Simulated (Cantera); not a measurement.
A closed system holds: 1 mol Si2H6, a varied amount of N2O, 52 mol N2, at 0.0100 bar.

Equilibrium computed with Cantera from the NASA thermochemical tables; the gas is ideal and each condensed phase is pure. Candidate condensed phases: H2O, Si, SiO2, Si2N2O, Si3N4; 35 gas species. The feed counts by its element totals alone. Mutual solubility and eutectic melting of coexisting phases are not modelled. The tables hold silica as quartz up to 1696 K and as liquid above; real silica turns to tridymite and cristobalite and melts near 1996 K. Rates play no part.

Stable condensed phases, one row left out:

```
T in K \ n(N2O) in mol
         1.5 2.7 4.8 8.5  15  27  48
   2123    A   A   B   B   B   B   B
   1923    C   B   B   B   B   B   B
   1523    D   D   B   B   B   B   B
   1323    D   D   B   B   B   B   B
   1123    D   D   B   B   B   B   B
    923    D   D   B   B   B   B   B
    723    D   D   B   B   B   B   B
    523    D   D   B   B   B   B   B
```

A: gas only; B: SiO2; C: Si; D: SiO2 + Si2N2O.

Q: Give the row for 1723 K.

A: 1.5: Si2N2O; 2.7: SiO2; 4.8: SiO2; 8.5: SiO2; 15: SiO2; 27: SiO2; 48: SiO2.
